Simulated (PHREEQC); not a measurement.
Consider water at 20 °C with 0.0025 mol NH4HF2, 0.058 mol (NH4)2SiF6 and 0.13 mol H3BO3 per kg of water. Closed to the air; pH follows from the charge balance.

Model: ion-association model, phreeqc.dat, run in PHREEQC.

Give the saturation index SI = log(IAP/K) of Quartz (SiO2), Chalcedony (SiO2), SiO2(a) (SiO2), before anything precipitates. Which could form?

Quartz +2.16; Chalcedony +1.72; SiO2(a) +0.86. Supersaturated: Quartz, Chalcedony, SiO2(a). (pH 3.67.)

SiF6-2 is the database's only silicon fluoride. Real BF4- forms and hydrolyses slowly; the run takes it at equilibrium.

A positive SI says that a solid can form, not how fast.
